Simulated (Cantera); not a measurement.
Stirred combustor or abatement burner

A perfectly stirred reactor is fed with C2H4 : O2 : N2 = 1.3 : 2.14 : 8.06 (molar parts), at 3080 Torr; it is adiabatic with a 398 K inlet, and is followed from long to short residence time, starting on the burning branch (τ in s: 0.15, 0.063, 0.026, 0.011, 0.0044, 0.0018, 0.00075, 0.00031, 0.00013, 5.3e-05, 2.2e-05, 9e-06).

Detailed kinetics in Cantera: GRI-Mech 3.0 (53 species, 325 reactions). GRI-Mech 3.0 was tuned for natural gas; its chemistry of ethylene as a main component is partial and can be far from experiment.

```csv
τ (s),T (K),x C2H4,x O2,x CO2,x N2O,x H2O,x CH4,x CO
0.15,2074,5.69e-6,3.42e-5,0.0327,6.35e-9,0.0965,0.000413,0.161
0.063,2077,1.26e-5,7.64e-5,0.0336,1.10e-8,0.0982,0.000718,0.159
0.026,2080,2.69e-5,0.000168,0.0349,1.72e-8,0.101,0.00111,0.155
0.011,2083,5.33e-5,0.000347,0.0365,2.39e-8,0.104,0.00148,0.149
0.0044,2083,0.000105,0.000711,0.0382,3.17e-8,0.108,0.00179,0.143
0.0018,2077,0.000196,0.00135,0.0394,3.95e-8,0.110,0.00193,0.138
0.00075,2065,0.000353,0.00240,0.0397,4.52e-8,0.113,0.00194,0.134
0.00031,2041,0.000642,0.00422,0.0389,4.59e-8,0.114,0.00190,0.131
0.00013,1999,0.00124,0.00752,0.0366,3.98e-8,0.114,0.00194,0.130
5.3e-5,1905,0.00320,0.0158,0.0309,3.07e-8,0.111,0.00246,0.127
2.2e-5,398,0.113,0.186,<1e-12,<1e-12,<1e-12,<1e-12,<1e-12
9.0e-6,398,0.113,0.186,<1e-12,<1e-12,<1e-12,<1e-12,<1e-12
```
x: mole fraction; the columns are a selection and need not sum to one.
